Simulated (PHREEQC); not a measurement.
Solution (25 °C): 0.02 mol H3AsO3, 0.089 mol H3PO4 and 0.00015 mol CaCl2 per kg of water. Closed to the air; pH follows from the charge balance.

The numbers come from PHREEQC with the ion-association model, wateq4f.dat.

| quantity | before | after |
|---|---|---|
| pH | 1.68 | 2.10 |
| ionic strength (mol/kgw) | 0.0246 | 0.00873 |
| H4AsO3+ (mol/kgw) | 0.000242 | 1.73e-5 |
| Ca+2 (mol/kgw) | 0.000111 | 2.60e-5 |
| H2AsO3- (mol/kgw) | 7.73e-10 | 3.93e-10 |
| SI of Arsenolite (As2O3) | -2.02 | -3.42 |
| SI of Portlandite (Ca(OH)2) | -23.66 | -23.35 |

Name the change that produced these shifts.
(A) CaCl2 from 0.00015 to 0.0003 mol/kgw
(B) CaCl2 from 0.00015 to 0.000165 mol/kgw
(C) 0.03 mol/kgw CO2 added
(D) H3PO4 left out
(E) diluted 5-fold with water

E, diluted 5-fold with water

This is a speciation only: nothing precipitates in the calculation. H3PO4, which wateq4f.dat lacks, is added to it with the constant of phreeqc.dat.
